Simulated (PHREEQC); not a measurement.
PHREEQC input (ion-association model, wateq4f.dat):

```
SOLUTION 1
  temp 85
  units mol/kgw
  pH 7 charge
  S(-2) 0.0026
  Na 0.2052
END
```

Output (species under 1e-08 mol/kgw left out):

```
Initial solution 1.

-----------------------------Solution composition------------------------------

	Elements           Molality       Moles

	Na                2.052e-01   2.052e-01
	S(-2)             2.600e-03   2.600e-03

----------------------------Description of solution----------------------------

                                       pH  =  11.653      Charge balance
                                       pe  =   4.000
                        Activity of water  =   0.993
                 Ionic strength (mol/kgw)  =   2.073e-01
                       Mass of water (kg)  =   1.000e+00
                 Total alkalinity (eq/kg)  =   2.052e-01
                       Temperature (°C)  =  85.00
                  Electrical balance (eq)  =   3.244e-16
 Percent error, 100*(Cat-|An|)/(Cat+|An|)  =   0.00
                               Iterations  =  10
                                  Total H  = 1.112134e+02
                                  Total O  = 5.570670e+01

----------------------------Distribution of species----------------------------

                                               Log       Log       Log    mole V
   Species          Molality    Activity  Molality  Activity     Gamma  cm³/mol

   OH-             2.005e-01   1.353e-01    -0.698    -0.869    -0.171     (0)
   H2O             5.551e+01   9.931e-01     1.744    -0.003     0.000     18.60
Na            2.052e-01
   Na+             2.052e-01   1.462e-01    -0.688    -0.835    -0.147     (0)
O(0)          2.285e-07
   O2              1.143e-07   1.198e-07    -6.942    -6.921     0.021     (0)
S(-2)         2.600e-03
   S-2             2.119e-03   5.397e-04    -2.674    -3.268    -0.594     (0)
   HS-             4.807e-04   3.244e-04    -3.318    -3.489    -0.171     (0)

------------------------------Saturation indices-------------------------------

  Phase               SI** log IAP   log K(358 K,   1 atm)

  H2(g)           -31.31    -34.67   -3.37  H2
  H2O(g)           -0.22     -0.00    0.22  H2O
  H2S(g)           -7.05     -8.61   -1.56  H2S
  O2(g)            -3.81     -6.92   -3.11  O2
  Sulfur           18.79      4.73  -14.06  S

**For a gas, SI = log10(fugacity). Fugacity = pressure * phi / 1 atm.
  For ideal gases, phi = 1.
```

Precipitation was switched off in this run. Species that the database lacks are ignored. Away from 25 °C the constants follow the database's enthalpies or fits; those with neither stay at their 25 °C values. The database's pK near 12.9 for HS-/S-2 is now thought far too low, so its S-2 is overstated. The polysulfide entries of wateq4f.dat were taken out for this run. Rows of some solids may be left out of the saturation table. The pe isn't typed and stays at its default of 4, so the indices of metals, sulfur and redox gases mean little. Solids whose constants lack an enthalpy keep their 25 °C log K in the table.
